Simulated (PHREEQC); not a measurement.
KI is added in steps, without added water, to 1 kg of water holding 110 mmol/kgw H2SO4, 8.3 mmol/kgw LiCl and 47 mmol/kgw NiSO4, at 25 °C. Oxygen is held at 0.21 atm. No CO2 enters from the air. Solids allowed: Ni(OH)2, Ni4(OH)6SO4, Morenosite. Others were left out.

Base run: PHREEQC, ion-association model, wateq4f.dat. Each further column changes one thing. The table gives KSO4- (mol/kgw).

```csv
KI added (mol),base,LiCl from 0.0083 to 0.0166 mol/kgw,H2SO4 replaced by MgSO4 at the same molality,no solid may form
0,0,0,0,0
0.0079,0.000442,0.000438,0.000839,0.000442
0.0158,0.000875,0.000869,___,0.000875
0.0237,0.00130,0.00129,0.00246,0.00130
0.0316,0.00172,0.00171,___,0.00172
0.0395,0.00213,0.00212,0.00401,0.00213
0.0474,0.00254,0.00252,0.00476,0.00254
0.0553,0.00294,0.00292,0.00549,0.00294
0.0632,0.00333,0.00331,0.00621,0.00333
0.0711,0.00371,0.00369,___,0.00371
0.079,0.00409,0.00407,___,0.00409
```

**Question.** Some entries are withheld; supply them.

**Answer.** 
- 0.0158, H2SO4 replaced by MgSO4 at the same molality: 0.00166
- 0.0316, H2SO4 replaced by MgSO4 at the same molality: 0.00324
- 0.0711, H2SO4 replaced by MgSO4 at the same molality: 0.00691
- 0.079, H2SO4 replaced by MgSO4 at the same molality: 0.00761

 Solids allowed in the column 'H2SO4 replaced by MgSO4 at the same molality': Brucite, Ni(OH)2, Ni4(OH)6SO4, Epsomite, Morenosite.
